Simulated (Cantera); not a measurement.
What does this Cantera script print?

```python
import numpy as np
import cantera as ct

gas_names = [...]  # 113 gases of nasa_gas.yaml made of C, F, H, Si
cond_names = """
    C(gr) C6H6(L) C7H8(L) C8H18(L),n-octa Si(cr) Si(L) SiC(b)
""".split()


# ... load() reads the species with a 1 bar reference pressure and builds the phases ...
atoms = {
    'SiF4': {'Si': 1, 'F': 4},
    'CH4': {'C': 1, 'H': 4},
    'H2': {'H': 2},
}
top_T = {'C(gr)': 4500, 'SiC(b)': 3050}  # K; cautious upper limits of use, not melting points


# ... equilibrate(T, P, feed) seeds the gas with the atoms and calls Mixture.equilibrate('TP', solver="vcs", rtol=1e-11, max_steps=5000) ...
results = []
feed = {'SiF4': 1, 'CH4': 0.44, 'H2': 4.6}  # mol
for P in [100, 270, 720, 1900, 5200, 14000, 37000, 100000]:
    for T in [1075, 1150, 1225, 1300, 1375, 1450, 1525, 1600, 1675, 1750, 1825, 1900, 1975, 2050]:
        mix = equilibrate(T, P, feed)
        results.append((T, P, feed, dict(zip(mix.species_names, mix.species_moles))))

for T, P, feed, n in results:
    print(f"{T:7g} {P:10.4g}  " + (" + ".join(c for c in cond_names if n.get(c, 0) > 1e-12) or "gas only"))
```

It prints:

```
   1075        100  C(gr) + SiC(b)
   1150        100  C(gr) + SiC(b)
   1225        100  C(gr) + SiC(b)
   1300        100  C(gr) + SiC(b)
   1375        100  C(gr) + SiC(b)
   1450        100  C(gr) + SiC(b)
   1525        100  C(gr)
   1600        100  C(gr)
   1675        100  C(gr)
   1750        100  C(gr)
   1825        100  C(gr)
   1900        100  C(gr)
   1975        100  C(gr)
   2050        100  C(gr)
   1075        270  C(gr)
   1150        270  C(gr) + SiC(b)
   1225        270  C(gr) + SiC(b)
   1300        270  C(gr) + SiC(b)
   1375        270  C(gr) + SiC(b)
   1450        270  C(gr) + SiC(b)
   1525        270  C(gr)
   1600        270  C(gr)
   1675        270  C(gr)
   1750        270  C(gr)
   1825        270  C(gr)
   1900        270  C(gr)
   1975        270  C(gr)
   2050        270  C(gr)
   1075        720  C(gr)
   1150        720  C(gr)
   1225        720  C(gr) + SiC(b)
   1300        720  C(gr) + SiC(b)
   1375        720  C(gr) + SiC(b)
   1450        720  C(gr) + SiC(b)
   1525        720  C(gr)
   1600        720  C(gr)
   1675        720  C(gr)
   1750        720  C(gr)
   1825        720  C(gr)
   1900        720  C(gr)
   1975        720  C(gr)
   2050        720  C(gr)
   1075       1900  C(gr)
   1150       1900  C(gr)
   1225       1900  C(gr)
   1300       1900  C(gr)
   1375       1900  C(gr)
   1450       1900  C(gr)
   1525       1900  C(gr)
   1600       1900  C(gr)
   1675       1900  C(gr)
   1750       1900  C(gr)
   1825       1900  C(gr)
   1900       1900  C(gr)
   1975       1900  C(gr)
   2050       1900  C(gr)
   1075       5200  C(gr)
   1150       5200  C(gr)
   1225       5200  C(gr)
   1300       5200  C(gr)
   1375       5200  C(gr)
   1450       5200  C(gr)
   1525       5200  C(gr)
   1600       5200  C(gr)
   1675       5200  C(gr)
   1750       5200  C(gr)
   1825       5200  C(gr)
   1900       5200  C(gr)
   1975       5200  C(gr)
   2050       5200  C(gr)
   1075    1.4e+04  C(gr)
   1150    1.4e+04  C(gr)
   1225    1.4e+04  C(gr)
   1300    1.4e+04  C(gr)
   1375    1.4e+04  C(gr)
   1450    1.4e+04  C(gr)
   1525    1.4e+04  C(gr)
   1600    1.4e+04  C(gr)
   1675    1.4e+04  C(gr)
   1750    1.4e+04  C(gr)
   1825    1.4e+04  C(gr)
   1900    1.4e+04  C(gr)
   1975    1.4e+04  C(gr)
   2050    1.4e+04  C(gr)
   1075    3.7e+04  C(gr)
   1150    3.7e+04  C(gr)
   1225    3.7e+04  C(gr)
   1300    3.7e+04  C(gr)
   1375    3.7e+04  C(gr)
   1450    3.7e+04  C(gr)
   1525    3.7e+04  C(gr)
   1600    3.7e+04  C(gr)
   1675    3.7e+04  C(gr)
   1750    3.7e+04  C(gr)
   1825    3.7e+04  C(gr)
   1900    3.7e+04  C(gr)
   1975    3.7e+04  C(gr)
   2050    3.7e+04  C(gr)
   1075      1e+05  C(gr)
   1150      1e+05  C(gr)
   1225      1e+05  C(gr)
   1300      1e+05  C(gr)
   1375      1e+05  C(gr)
   1450      1e+05  C(gr)
   1525      1e+05  C(gr)
   1600      1e+05  C(gr)
   1675      1e+05  C(gr)
   1750      1e+05  C(gr)
   1825      1e+05  C(gr)
   1900      1e+05  C(gr)
   1975      1e+05  C(gr)
   2050      1e+05  C(gr)
```

Cantera equilibrium calculation (NASA polynomials, part measured and part estimated; ideal gas, pure solids and liquids). The tables' values for SiF2, SiF3 are old estimates.
